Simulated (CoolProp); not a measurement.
The fluid at 353.5 K and 0.272 MPa is throttled through a valve to 0.0554 MPa with no heat exchange. The same conditions are run with several fluids, on thermodynamics alone (safety and materials aside).

Model: reference Helmholtz-energy equation of state of each fluid (R245ca: Zhou 2016; vinyl chloride: Thol 2022; 1-butene: Lemmon 2005; propyne: Polt 1992; ethane: Bücker 2006), in CoolProp. The equations of Platzer and Polt are older, rougher fits.

```tsv
fluid	temperature change (K)	final density (kg/m³)
R245ca	-3.6	2.58
vinyl chloride	-3.6	(withheld)
1-butene	-3.4	(withheld)
propyne	(withheld)	0.765
ethane	-1.5	0.571
```

Fill in the missing entries.


- vinyl chloride, final density (kg/m³): 1.20
- 1-butene, final density (kg/m³): 1.08
- propyne, temperature change (K): -2.9
